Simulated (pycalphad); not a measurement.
Source of the numbers: pycalphad with the COST 507 light-alloy database (1999); pressure 1 atm. The data set is of 1999 and partly superseded. Phase fractions are per mole of atoms.

Give the equilibrium state of Al-3.113Si-0.3752C (wt.%) at 1102 °C.

LIQUID, fraction 0.980, with 3.2 Si, <0.01 C wt.%; AL4C3, fraction 0.020, with 0.16 Si, 25.0 C wt.%.

Give the equilibrium state of Al-3.113Si-0.3752C (wt.%) at 502 °C.


```
T = 775.00 K, P = 101325 Pa, N = 1 mol of atoms
G = -28987 J/mol, H = 12665 J/mol, S = 53.74 J/(mol K)  (SER reference)
chemical potentials (J/mol): Al -28861, Si -20446, C -73728
phase             fraction      x(Al)      x(Si)       x(C)
FCC_A1              0.9609     0.9922     0.0078   1.83e-13
DIAMOND_A4          0.0202   1.91e-07     1.0000   8.45e-12
AL4SIC4             0.0189     0.4444     0.1111     0.4444
```

Database names, with the compositions (at.%) that they take in these runs: AL4C3: Al 57 C 43; AL4SIC4: Al 44 C 44 Si 11. FCC_A1 is fcc; DIAMOND_A4 is diamond (Si).
